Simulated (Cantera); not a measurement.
An adiabatic, constant-pressure homogeneous reactor starts with C₂H₄ : O₂ : N₂ = 1 : 2.5 : 9.4 (molar parts), equivalence ratio 1.2, at 1250 K and 670000 Pa. Integrator tolerance rtol = 1e-08.

Computed with Cantera and GRI-Mech 3.0 (53 species, 325 reactions). GRI-Mech 3.0 was tuned for natural gas; its chemistry of ethylene as a main component is partial and can be far from experiment.

| quantity | before | after |
|---|---|---|
| time of steepest temperature rise | 0.252 ms | 3.26 µs |
| temperature at 2.00 s | 2901 K | 3075 K |
| equilibrium temperature | 2901 K | 3075 K |
| x(C₂H₄) at 2.00 s | <1e-12 (gas-phase equilibrium <1e-12) | <1e-12 (gas-phase equilibrium <1e-12) |
| x(O₂) at 2.00 s | 0.00599 (gas-phase equilibrium 0.00599) | 0.0104 (gas-phase equilibrium 0.0104) |
| x(CH₂CO) at 2.00 s | <1e-12 (gas-phase equilibrium <1e-12) | <1e-12 (gas-phase equilibrium <1e-12) |
| x(NO₂) at 2.00 s | 1.81e-6 (gas-phase equilibrium 1.81e-6) | 3.38e-6 (gas-phase equilibrium 3.38e-6) |
| x(HO₂) at 2.00 s | 4.27e-6 (gas-phase equilibrium 4.27e-6) | 8.36e-6 (gas-phase equilibrium 8.36e-6) |

Q: Which change was made?
(A) initial temperature 1250 to 1673 K
(B) pressure from 670000 Pa to 100000 Pa
(C) initial temperature 1250 to 1475 K
(D) O2 2.5 to 0.87 parts

A: A, initial temperature 1250 to 1673 K
